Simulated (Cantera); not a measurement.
A perfectly stirred reactor is fed with C2H6 : O2 : N2 = 0.011 : 0.018 : 1 (molar parts), equivalence ratio 2.1, at 1.01 bar; it is held at 1575 K, and followed from long to short residence time.

Detailed kinetics in Cantera: GRI-Mech 3.0 (53 species, 325 reactions). The temperature is held fixed by assumption; the heat of reaction is taken as removed at once.

Q: What does this change do: N2 1 to 0.74 parts?

A: 
| quantity | before | after |
|---|---|---|
| x(C2H6) at τ = 8.90 s | 1.21e-6 | 1.51e-6 |
| x(O2) at τ = 8.90 s | 3.54e-5 | 4.11e-5 |
| x(NO2) at τ = 8.90 s | 2.00e-12 | 1.54e-12 |
| x(H2O) at τ = 8.90 s | 0.0137 | 0.0182 |
| x(N2O) at τ = 8.90 s | 9.44e-11 | 7.68e-11 |
| x(C2H6) at τ = 0.210 s | 1.59e-5 | 1.98e-5 |
| x(O2) at τ = 0.210 s | 0.000332 | 0.000397 |
| x(NO2) at τ = 0.210 s | 1.77e-11 | 1.55e-11 |
| x(H2O) at τ = 0.210 s | 0.0151 | 0.0200 |
| x(N2O) at τ = 0.210 s | 1.05e-9 | 8.38e-10 |

Q: What does this change do: temperature 1575 to 925 K?

A: 
```
quantity                  before     after
----------------------  --------  --------
x(C2H6) at τ = 8.90 s    1.21e-6  0.000898
x(O2) at τ = 8.90 s      3.54e-5  0.000936
x(NO2) at τ = 8.90 s    2.00e-12    <1e-12
x(H2O) at τ = 8.90 s      0.0137    0.0158
x(N2O) at τ = 8.90 s    9.44e-11   1.85e-9
x(C2H6) at τ = 0.210 s   1.59e-5    0.0107
x(O2) at τ = 0.210 s    0.000332    0.0175
x(NO2) at τ = 0.210 s   1.77e-11    <1e-12
x(H2O) at τ = 0.210 s     0.0151   7.77e-8
x(N2O) at τ = 0.210 s    1.05e-9    <1e-12
```
